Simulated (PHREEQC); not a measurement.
# Acid mine or pickling water: speciation

Synthetic water in mmol/kgw, 20 °C, pH 3.86, pe 10.7:

```
constituent  mmol/kgw
-----------  --------
Na               2.94
K            0.000122
Ca              0.448
Mg               3.28
Cl               1.99
S(6)             4.42
Ba            0.00268
Sr              0.165
Zn            0.00612
```

Valence states are taken as typed.

Model: ion-association model, phreeqc.dat, run in PHREEQC.

```
Item                           Value
--------------------  --------------
ionic strength        0.0158 mol/kgw
specific conductance       960 µS/cm
total alkalinity       -0.183 meq/kg
charge-balance error           0.5 %
```

```csv
species,molality,activity,log γ
SO4-2,0.00353,0.00217,-0.211
Na+,0.00291,0.00258,-0.053
Mg+2,0.00257,0.00161,-0.204
Cl-,0.00199,0.00175,-0.055
MgSO4,0.000713,0.000716,0.002
Ca+2,0.000364,0.000226,-0.208
H+,0.000154,0.000138,-0.046
Sr+2,0.000132,8.22e-5,-0.207
CaSO4,8.35e-5,8.38e-5,0.002
SrSO4,3.26e-5,3.28e-5,0.002
```

No solid was allowed to form. Saturation is exceeded, for instance for Barite; the values hold only as long as no solid forms.
